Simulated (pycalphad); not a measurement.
An equivalent pycalphad script:

```python
from pycalphad import Database, equilibrium, calculate, variables as v
import numpy as np
db = Database('COST507.tdb')
comps = ['MG', 'SI', 'MN', 'AL', 'VA']
phases = ['AL11MN4', 'AL12MN', 'AL4MN', 'AL6MN', 'AL8MN5_D810', 'ALMGMN_T', 'ALMG_BETA', 'ALMG_EPS', 'ALMG_GAMMA', 'ALMNSI_ALPHA', 'ALMNSI_BETA', 'ALMNSI_DELTA', 'BCC_A2', 'CBCC_A12', 'CUB_A13', 'DIAMOND_A4', 'FCC_A1', 'HCP_A3', 'LIQUID', 'MG2SI', 'MN11SI19', 'MN3SI', 'MN5SI3', 'MN6SI', 'MN9SI2', 'MNSI']
eq = equilibrium(db, comps, phases, {v.X('SI'): 0.0436, v.X('MN'): 0.0054, v.X('AL'): 0.0104, v.T: np.arange(1650, 349, -50), v.P: 101325, v.N: 1}, output=['HM', 'SM'])
```

CALPHAD calculation (pycalphad, COST 507 light-alloy database (1999)), 1 atm. No gas phase is included, though pure Mg would boil below 1650 K. The data set is of 1999 and partly superseded. Not assessed as a whole: an extrapolation from subsystems, which can miss ternary compounds. Amounts are mole fractions of atoms. Diffusion is slow at the low end, where real alloys seldom reach equilibrium.

Results at three of the temperatures:

```
T = 1250.00 K, P = 101325 Pa, N = 1 mol of atoms
G = -69822 J/mol, H = 36586 J/mol, S = 85.13 J/(mol K)  (SER reference)
chemical potentials (J/mol): Mg -67766, Si -102628, Mn -88954, Al -108330
phase             fraction      x(Mg)      x(Si)      x(Mn)      x(Al)
LIQUID              1.0000     0.9406     0.0436     0.0054     0.0104
```

```
T = 1200.00 K, P = 101325 Pa, N = 1 mol of atoms
G = -65600 J/mol, H = 34886 J/mol, S = 83.74 J/(mol K)  (SER reference)
chemical potentials (J/mol): Mg -63591, Si -97894, Mn -82901, Al -102977
phase             fraction      x(Mg)      x(Si)      x(Mn)      x(Al)
LIQUID              1.0000     0.9406     0.0436     0.0054     0.0104
```

```
T = 950.00 K, P = 101325 Pa, N = 1 mol of atoms
G = -45720 J/mol, H = 24359 J/mol, S = 73.77 J/(mol K)  (SER reference)
chemical potentials (J/mol): Mg -43629, Si -81958, Mn -58627, Al -76127
phase             fraction      x(Mg)      x(Si)      x(Mn)      x(Al)
LIQUID              0.9270     0.9661     0.0205     0.0022     0.0112
MG2SI               0.0676     0.6667     0.3333       none       none
MN5SI3              0.0054       none     0.3750     0.6250       none
```

Changes of the phase set, refined by bisection:

```
T (K)                       phases above                             phases below
------  --------------------------------  ---------------------------------------
1094.2                            liquid                          liquid + MN5SI3
1031.3                   liquid + MN5SI3                  liquid + MG2SI + MN5SI3
905.5            liquid + MG2SI + MN5SI3            hcp + liquid + MG2SI + MN5SI3
897.9      hcp + liquid + MG2SI + MN5SI3              β-Mn + hcp + liquid + MG2SI
895.0        β-Mn + hcp + liquid + MG2SI                       β-Mn + hcp + MG2SI
811.9                 β-Mn + hcp + MG2SI         AL8MN5_D810 + β-Mn + hcp + MG2SI
781.0   AL8MN5_D810 + β-Mn + hcp + MG2SI                AL8MN5_D810 + hcp + MG2SI
546.7          AL8MN5_D810 + hcp + MG2SI  AL8MN5_D810 + ALMNSI_BETA + hcp + MG2SI
```

Database names, with the compositions (at.%) that they take in these runs: MN5SI3: Mn 62 Si 38; MG2SI: Mg 67 Si 33; AL8MN5_D810: Al 50-58 Mn 42-50; ALMNSI_BETA: Al 73 Mn 23 Si 4. An entry "none" or "no" means that the model of the phase leaves that element out.
